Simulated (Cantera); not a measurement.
What does this Cantera script print?

```python
import numpy as np
import cantera as ct

gas_names = """
    AL ALH ALN ALO ALOH ALO2 ALO2H AL2 AL2O AL2O2 H HALO HNO HNO2 HNO3 HO2 H2 H2O H2O2 N NH NH2 NH3
    NH2OH NO NO2 NO3 N2 N2H2 N2H4 N2O O OH O2 O3
""".split()
cond_names = """
    AL(cr) AL(L) ALN(s) AL2O3(a) AL2O3(L) H2O(s) H2O(L)
""".split()


def load(file, names, dense=False):
    # The tables refer to 1 bar. Condensed volumes are neglected.
    table = {s.name: s for s in ct.Species.list_from_file(file)}
    out = []
    for n in names:
        d = dict(table[n].input_data)
        d["thermo"] = dict(d["thermo"], **{"reference-pressure": 1e5})
        if dense:
            d["equation-of-state"] = {"model": "constant-volume", "density": "1e6 g/cm^3"}
        out.append(ct.Species.from_dict(d))
    return out


gas = ct.Solution(thermo="ideal-gas", species=load("nasa_gas.yaml", gas_names))
cond = {s.name: ct.Solution(thermo="fixed-stoichiometry", species=[s], name=s.name)
        for s in load("nasa_condensed.yaml", cond_names, dense=True)}
atoms = {
    'Al': {'AL': 1},
    'N2O': {'N': 2, 'O': 1},
    'N2': {'N': 2},
    'H2O': {'H': 2, 'O': 1},
}
top_T = {'ALN(s)': 2750}  # K; cautious upper limits of use, not melting points


def equilibrate(T, P, feed):
    n = {}
    for name, mol in feed.items():
        for a, k in atoms[name].items():
            n[a] = n.get(a, 0.0) + k * mol
    gas.TPX = T, P, n
    mass = sum(n.values()) * gas.mean_molecular_weight
    gas.equilibrate("TP")
    valid = [c for c in cond.values() if c.min_temp <= T <= top_T.get(c.name, c.max_temp)]
    mix = ct.Mixture([(gas, mass / gas.mean_molecular_weight)] + [(c, 0.0) for c in valid])
    mix.T, mix.P = T, P
    mix.equilibrate("TP", solver="vcs", rtol=1e-11, max_steps=5000)
    return mix


results = []
feed = {'Al': 1, 'N2O': 1.2, 'N2': 330, 'H2O': 0.22}  # mol
for P in [10, 46, 220, 1000, 4600, 22000, 100000]:
    for T in [1375, 1475, 1575, 1675, 1775, 1875, 1975, 2075, 2175]:
        mix = equilibrate(T, P, feed)
        results.append((T, P, feed, dict(zip(mix.species_names, mix.species_moles))))

for T, P, feed, n in results:
    print(f"{T:7g} {P:10.4g}  " + (" + ".join(c for c in cond_names if n.get(c, 0) > 1e-12) or "gas only"))
```

Output:

```
   1375         10  ALN(s) + AL2O3(a)
   1475         10  ALN(s) + AL2O3(a)
   1575         10  AL2O3(a)
   1675         10  AL2O3(a)
   1775         10  AL2O3(a)
   1875         10  AL2O3(a)
   1975         10  AL2O3(a)
   2075         10  AL2O3(a)
   2175         10  AL2O3(a)
   1375         46  ALN(s) + AL2O3(a)
   1475         46  ALN(s) + AL2O3(a)
   1575         46  ALN(s) + AL2O3(a)
   1675         46  AL2O3(a)
   1775         46  AL2O3(a)
   1875         46  AL2O3(a)
   1975         46  AL2O3(a)
   2075         46  AL2O3(a)
   2175         46  AL2O3(a)
   1375        220  ALN(s) + AL2O3(a)
   1475        220  ALN(s) + AL2O3(a)
   1575        220  ALN(s) + AL2O3(a)
   1675        220  ALN(s) + AL2O3(a)
   1775        220  AL2O3(a)
   1875        220  AL2O3(a)
   1975        220  AL2O3(a)
   2075        220  AL2O3(a)
   2175        220  AL2O3(a)
   1375       1000  ALN(s) + AL2O3(a)
   1475       1000  ALN(s) + AL2O3(a)
   1575       1000  ALN(s) + AL2O3(a)
   1675       1000  ALN(s) + AL2O3(a)
   1775       1000  AL2O3(a)
   1875       1000  AL2O3(a)
   1975       1000  AL2O3(a)
   2075       1000  AL2O3(a)
   2175       1000  AL2O3(a)
   1375       4600  ALN(s) + AL2O3(a)
   1475       4600  ALN(s) + AL2O3(a)
   1575       4600  ALN(s) + AL2O3(a)
   1675       4600  ALN(s) + AL2O3(a)
   1775       4600  ALN(s) + AL2O3(a)
   1875       4600  AL2O3(a)
   1975       4600  AL2O3(a)
   2075       4600  AL2O3(a)
   2175       4600  AL2O3(a)
   1375    2.2e+04  ALN(s) + AL2O3(a)
   1475    2.2e+04  ALN(s) + AL2O3(a)
   1575    2.2e+04  ALN(s) + AL2O3(a)
   1675    2.2e+04  ALN(s) + AL2O3(a)
   1775    2.2e+04  ALN(s) + AL2O3(a)
   1875    2.2e+04  ALN(s) + AL2O3(a)
   1975    2.2e+04  AL2O3(a)
   2075    2.2e+04  AL2O3(a)
   2175    2.2e+04  AL2O3(a)
   1375      1e+05  ALN(s) + AL2O3(a)
   1475      1e+05  ALN(s) + AL2O3(a)
   1575      1e+05  ALN(s) + AL2O3(a)
   1675      1e+05  ALN(s) + AL2O3(a)
   1775      1e+05  ALN(s) + AL2O3(a)
   1875      1e+05  ALN(s) + AL2O3(a)
   1975      1e+05  ALN(s) + AL2O3(a)
   2075      1e+05  ALN(s) + AL2O3(a)
   2175      1e+05  AL2O3(a)
```

These are equilibrium values from Cantera (NASA tables, ideal gas, pure condensed phases), not measurements of a reactor. Mutual solubility and eutectic melting of coexisting phases are not modelled. Condensed phases not in the tables: aluminium oxynitride. Gases not in the tables: Al(OH)3.
